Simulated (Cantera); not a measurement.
Cantera with NASA thermochemical tables; ideal gases at 1 bar, condensed phases pure. Values are per mole of reaction as written; species without (g) are pure solids or liquids, kept so even where they would boil at 1 bar.

NO(g) + 2 Li ⇌ Li2O + N(g), with ΔH° = -217.3 kJ and ΔS° = -77.8 J/K at 300 K.

Problem. How far is the shortcut ΔG° ≈ ΔH°(300 K) − T·ΔS°(300 K) from the full temperature-dependent value at 1073, 1123, 1173, 1223, 1273, 1323, 1373 K?

Solution. 
```json
[
 {"T (K)": "1073", "shortcut (kJ)": "-133.8", "full (kJ)": "-126.2", "difference (kJ)": "-7.7", "difference in log10 K": "0.37", "condensed phases": "Li(l), Li2O(s)"},
 {"T (K)": "1123", "shortcut (kJ)": "-130.0", "full (kJ)": "-121.9", "difference (kJ)": "-8.0", "difference in log10 K": "0.37", "condensed phases": "Li(l), Li2O(s)"},
 {"T (K)": "1173", "shortcut (kJ)": "-126.1", "full (kJ)": "-117.7", "difference (kJ)": "-8.3", "difference in log10 K": "0.37", "condensed phases": "Li(l), Li2O(s)"},
 {"T (K)": "1223", "shortcut (kJ)": "-122.2", "full (kJ)": "-113.6", "difference (kJ)": "-8.6", "difference in log10 K": "0.37", "condensed phases": "Li(l), Li2O(s)"},
 {"T (K)": "1273", "shortcut (kJ)": "-118.3", "full (kJ)": "-109.4", "difference (kJ)": "-8.9", "difference in log10 K": "0.36", "condensed phases": "Li(l), Li2O(s)"},
 {"T (K)": "1323", "shortcut (kJ)": "-114.4", "full (kJ)": "-105.3", "difference (kJ)": "-9.1", "difference in log10 K": "0.36", "condensed phases": "Li(l), Li2O(s)"},
 {"T (K)": "1373", "shortcut (kJ)": "-110.5", "full (kJ)": "-101.3", "difference (kJ)": "-9.2", "difference in log10 K": "0.35", "condensed phases": "Li(l), Li2O(s)"}
]
```
The shortcut ignores heat capacities and the phase changes listed.
